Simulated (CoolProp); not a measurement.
A single-stage vapour-compression cycle with the fluid: evaporating at 263.15 K (dew point), condensing at 328.15 K (bubble point), superheat 10 K, subcooling 5 K, compressor efficiency 0.9, no pressure losses. The same conditions are run with several fluids, on thermodynamics alone (safety and materials aside).

The numbers come from the reference Helmholtz-energy equation of state of each fluid (dimethyl ether: Wu 2011; c-C4F8 (RC318): Platzer 1990; R21: Platzer 1990; 1-butene: Lemmon 2005; R11: Jacobsen 1992; propylene: Lemmon 2013) in CoolProp. The equations of Platzer and Polt are older, rougher fits.

```
fluid           cooling COP  pressure ratio  discharge temperature (K)  refrigerating effect (kJ/kg)  volumetric capacity (kJ/m³)
--------------  -----------  --------------  -------------------------  ----------------------------  ---------------------------
dimethyl ether         2.85            6.97                      361.6                           317                         1250
c-C4F8 (RC318)         2.29             [?]                      328.1                          59.4                          463
R21                    3.00            9.94                      383.5                           192                          [?]
1-butene               2.86            7.71                      344.7                           273                          610
R11                     [?]            10.6                      359.8                           146                          [?]
propylene              2.57            5.33                      356.2                           250                         2170
```

Q: Fill in the missing entries.

A: 
- c-C4F8 (RC318), pressure ratio: 8.64
- R21, volumetric capacity (kJ/m³): 407
- R11, cooling COP: 3.04
- R11, volumetric capacity (kJ/m³): 230

The compression ends wet for: c-C4F8 (RC318).
